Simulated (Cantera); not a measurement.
A freely propagating, adiabatic, planar premixed flame of C2H4 : O2 : N2 = 1 : 2 : 7.52 (molar parts), equivalence ratio 1.5, unburnt at 675 K and 540000 Pa; mixture-averaged transport, grid criteria slope 0.08 and curve 0.16, no radiation.

Cantera simulation using GRI-Mech 3.0 (53 species, 325 reactions); the numbers are that mechanism's predictions, not measurements. GRI-Mech 3.0 was tuned for natural gas; its chemistry of ethylene as a main component is partial and can be far from experiment. Burning velocities carry a grid error of a few per cent, more on coarse grids.

Problem. How do the results move with these cheaper or finer settings: unity-Lewis-number transport; multicomponent transport; multicomponent+Soret transport; grid criteria slope 0.5, curve 1; grid criteria slope 0.25, curve 0.5; grid criteria slope 0.03, curve 0.06?

Solution. 
```json
[
 {"setting": "as above", "laminar burning velocity": "227 cm/s", "thermal thickness": "0.0491 mm", "peak x(O)": "0.000636", "peak x(HO2)": "0.00129", "grid points": "143"},
 {"setting": "unity-Lewis-number transport", "laminar burning velocity": "173 cm/s", "thermal thickness": "0.0530 mm", "peak x(O)": "0.000848", "peak x(HO2)": "0.00103", "grid points": "144"},
 {"setting": "multicomponent transport", "laminar burning velocity": "227 cm/s", "thermal thickness": "0.0498 mm", "peak x(O)": "0.000630", "peak x(HO2)": "0.00129", "grid points": "143"},
 {"setting": "multicomponent+Soret transport", "laminar burning velocity": "226 cm/s", "thermal thickness": "0.0494 mm", "peak x(O)": "0.000666", "peak x(HO2)": "0.00132", "grid points": "143"},
 {"setting": "grid criteria slope 0.5, curve 1", "laminar burning velocity": "234 cm/s", "thermal thickness": "0.0569 mm", "peak x(O)": "0.000591", "peak x(HO2)": "0.00126", "grid points": "42"},
 {"setting": "grid criteria slope 0.25, curve 0.5", "laminar burning velocity": "230 cm/s", "thermal thickness": "0.0524 mm", "peak x(O)": "0.000608", "peak x(HO2)": "0.00126", "grid points": "60"},
 {"setting": "grid criteria slope 0.03, curve 0.06", "laminar burning velocity": "226 cm/s", "thermal thickness": "0.0480 mm", "peak x(O)": "0.000654", "peak x(HO2)": "0.00130", "grid points": "359"}
]
```
The base run took roughly 6 core-seconds.
Unity Lewis numbers drop preferential diffusion, which matters most where H2 and H carry the flame; Soret adds thermal diffusion.
